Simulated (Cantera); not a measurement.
Reactions in the system C-N-Ti

Cantera with NASA thermochemical tables; ideal gases at 1 bar, condensed phases pure. Values are per mole of reaction as written; species without (g) are pure solids or liquids, kept so even where they would boil at 1 bar. TiN, TiC: taken at fixed stoichiometry.

2 C + 2 TiN = 2 TiC + N₂(g)

```
T (K)  ΔH° (kJ)  ΔS° (J/K)  ΔG° (kJ)  log10 K
-----  --------  ---------  --------  -------
973       303.2      163.1     144.5    -7.76
1173      300.6      160.7     112.1    -4.99
1373      297.6      158.3      80.2    -3.05
1573      294.4      156.2      48.7    -1.62
1773      291.1      154.2      17.7    -0.52
1973      287.6      152.3     -12.9     0.34
```
